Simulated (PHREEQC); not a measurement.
Part of a PHREEQC output (ion-association model, phreeqc.dat) (species under 1e-09 mol/kgw left out):

```
Initial solution 1.

-----------------------------Solution composition------------------------------

	Elements           Molality       Moles

	Cl                4.940e-02   4.940e-02
	Fe(2)             2.000e-02   2.000e-02
	Na                2.600e-03   2.600e-03
	S(-2)             1.300e-03   1.300e-03

----------------------------Description of solution----------------------------

                                       pH  =   2.243      Charge balance
                                       pe  =   4.000
    Specific Conductance (µS/cm,  25°C)  = 6858
                        Density (g/cm³)  =   0.99950
                               Volume (L)  =   1.00349
                        Activity of water  =   0.999
                 Ionic strength (mol/kgw)  =   6.825e-02
                       Mass of water (kg)  =   1.000e+00
                 Total alkalinity (eq/kg)  =  -6.800e-03
                       Temperature (°C)  =  25.00
                  Electrical balance (eq)  =   2.714e-17
 Percent error, 100*(Cat-|An|)/(Cat+|An|)  =   0.00
                               Iterations  =   9
                                  Total H  = 1.110218e+02
                                  Total O  = 5.550622e+01

----------------------------Distribution of species----------------------------

                                               Log       Log       Log    mole V
   Species          Molality    Activity  Molality  Activity     Gamma  cm³/mol

   H+              6.800e-03   5.719e-03    -2.167    -2.243    -0.075      0.00
   H2O             5.551e+01   9.986e-01     1.744    -0.001     0.000     18.07
Cl            4.940e-02
   Cl-             4.882e-02   3.874e-02    -1.311    -1.412    -0.100     18.29
   FeCl+           5.754e-04   4.621e-04    -3.240    -3.335    -0.095     (0)
Fe(2)         2.000e-02
   Fe+2            1.942e-02   8.640e-03    -1.712    -2.063    -0.352    -21.56
   FeCl+           5.754e-04   4.621e-04    -3.240    -3.335    -0.095     (0)
   Fe(HS)2         5.287e-09   5.371e-09    -8.277    -8.270     0.007     (0)
Na            2.600e-03
   Na+             2.600e-03   2.098e-03    -2.585    -2.678    -0.093     -1.16
S(-2)         1.300e-03
   H2S             1.300e-03   1.321e-03    -2.886    -2.879     0.007     37.16
   HS-             3.344e-08   2.641e-08    -7.476    -7.578    -0.102     20.82
   Fe(HS)2         5.287e-09   5.371e-09    -8.277    -8.270     0.007     (0)

------------------------------Saturation indices-------------------------------

  Phase               SI** log IAP   log K(298 K,   1 atm)

  FeS(ppt)         -3.48     -7.40   -3.92  FeS
  H2(g)           -12.53    -15.64   -3.10  H2
  H2O(g)           -1.50     -0.00    1.50  H2O
  H2S(g)           -1.83     -9.82   -7.99  H2S
  Halite           -5.66     -4.09    1.57  NaCl
  Mackinawite      -2.75     -7.40   -4.65  FeS
  O2(g)           -58.22    -61.11   -2.89  O2
  Pyrite           13.74     -4.73  -18.48  FeS2
  Sulfur            4.72      9.61    4.88  S

**For a gas, SI = log10(fugacity). Fugacity = pressure * phi / 1 atm.
  For ideal gases, phi = 1.
```

Task: What share of the Cl does its main species hold, and what mean charge does dissolved Cl carry?

Result: Cl- holds 99 % of the Cl; over all its species the charge per Cl is -0.98.

No solid was allowed to form. Complexes and solids missing from the database can't appear. Rows of some solids may be left out of the saturation table. The pe isn't typed and stays at its default of 4, so the indices of metals, sulfur and redox gases mean little.
